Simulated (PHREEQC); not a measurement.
1.5 g of hydrous ferric oxide (600 m²/g; 0.2 weak and 0.005 strong sites per Fe, Dzombak-Morel constants, diffuse double layer) in 1 kg of water with 0.05 mol/kgw of an inert sodium salt and 0.0086 mmol/kgw CuSO4, at 25 °C; the pH is set by adding NaOH or the inert anion's acid. Oxygen alone is held at its pressure in air (log pO2 = -0.68). No CO2 enters from the air. No solid was allowed to form.

The series has 17 steps of pH, from 3 to 9.

Equilibrium calculation in PHREEQC: ion-association model, wateq4f.dat.

**Question.** Near which pH is half of the S sorbed, and on which side is more sorbed?

**Answer.** Near pH 6.8, with more sorbed at lower pH.

**Question.** Near which pH is half of the Cu sorbed, and on which side is more sorbed?

**Answer.** Near pH 4.4, with more sorbed at higher pH.

The database's constant for dissolved Cu(OH)2 is higher than later reviews accept. The oxide is taken as insoluble; below pH 4 it would dissolve.
